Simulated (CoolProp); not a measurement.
The fluid at 293.15 K and 16 MPa (liquid) is heated at constant pressure to 304.1 K. The same conditions are run with several fluids, on thermodynamics alone (safety and materials aside).

Computed with CoolProp (reference Helmholtz-energy equation of state of each fluid (acetone: Lemmon 2006; R13: Platzer 1990; isohexane: Lemmon 2006; dimethyl ether: Wu 2011; tetrahydrofuran: Fiedler 2023)). The equations of Platzer and Polt are older, rougher fits.

```csv
fluid,heat (kJ/kg),final phase,final density (kg/m³)
acetone,23.1,liquid,[?]
R13,11.3,supercritical,[?]
isohexane,24.1,liquid,[?]
dimethyl ether,25.4,liquid,[?]
tetrahydrofuran,[?],liquid,889
```

Problem. Some entries are withheld; supply them.

Solution. 
- acetone, final density (kg/m³): 793
- R13, final density (kg/m³): 1150
- isohexane, final density (kg/m³): 660
- dimethyl ether, final density (kg/m³): 680
- tetrahydrofuran, heat (kJ/kg): 18.7
